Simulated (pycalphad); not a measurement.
Computed with pycalphad from the COST 507 light-alloy database (1999), at 1 atm. These are 1990s assessments: newer ones move some temperatures and phases.

## Al-17.42Si-3.983C (wt.%): equilibrium cooling sequence

| T (K) | phases above | phases below |
|---|---|---|
| 1791.4 | AL8SIC7 + liquid | AL4SIC4 + AL8SIC7 + liquid |
| 1694.4 | AL4SIC4 + AL8SIC7 + liquid | AL4SIC4 + liquid |
| 1020.0 | AL4SIC4 + liquid | AL4SIC4 + CSI + liquid |
| 885.3 | AL4SIC4 + CSI + liquid | AL4SIC4 + diamond (Si) + liquid |
| 850.1 | AL4SIC4 + diamond (Si) + liquid | AL4SIC4 + diamond (Si) + fcc |
| 698 ± 1 | AL4SIC4 + diamond (Si) + fcc | AL8SIC7 + diamond (Si) + fcc |

Changes were sought between steps of 75 K, so a narrower field can be missed. At the top of the range, 1850 K, the alloy is not yet fully liquid: it holds liquid + AL8SIC7.

Database names, with the compositions (at.%) that they take in these runs: AL8SIC7: Al 50 C 44 Si 6; AL4SIC4: Al 44 C 44 Si 11; CSI: Si 50 C 50.
